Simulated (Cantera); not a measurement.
Charge: 1 mol Fe, 0.16 mol NH₃, 67 mol CO, at 750 °C and 0.133 bar.

Equilibrium computed with Cantera from the NASA thermochemical tables; the gas is ideal and each condensed phase is pure. Candidate condensed phases: C, C₆H₆, C₇H₈, C₈H₁₈, Fe, Fe(CO)₅, FeO, Fe(OH)₂, Fe(OH)₃, Fe₂O₃, Fe₃O₄, H₂O; 140 gas species. Condensed phases not in the tables: cementite and carbon dissolved in iron. Equilibrium is a limit: real reactors are often held back by kinetics, nucleation or transport.

Base state: CO 0.952, CO₂ 0.0431, H₂ 0.00359, N₂ 0.00124, H₂O 0.000125 (mole fractions); condensed: C(graphite) + Fe(α).

Problem. What changes in the equilibrium state with this change: Fe replaced by Si?

Solution. 
```csv
species,before,after
CO,0.952,0.952
CO₂,0.0431,0.0431
H₂,0.00359,0.00370
N₂,0.00124,0.00128
H₂O,0.000125,0.000128
"C(graphite), mol",2.79,4.71
"Fe(α), mol",1.00,0
"SiO₂(β-quartz), mol",0,1.00
```
Further candidate phases: Si, SiC, SiO₂, Si₂N₂O, Si₃N₄.
